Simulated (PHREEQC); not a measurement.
Make-up at 65 °C and 50 atm: 180 mmol/kgw KHCO3, 1.9 mmol/kgw Na2B4O7 and 46 mmol/kgw NaCl. Closed to the air; pH follows from the charge balance.

Model: Pitzer model, pitzer.dat, run in PHREEQC.

Question: Give the saturation index SI = log(IAP/K) of Sylvite (KCl), Halite (NaCl), before anything precipitates. Which could form?

Answer: Sylvite -3.61; Halite -4.57. All of them are undersaturated. (pH 8.05.)

Under pressure, the constants of complexes without a molar volume in the database are unreliable. Away from 25 °C the constants follow the database's enthalpies or fits; those with neither stay at their 25 °C values.
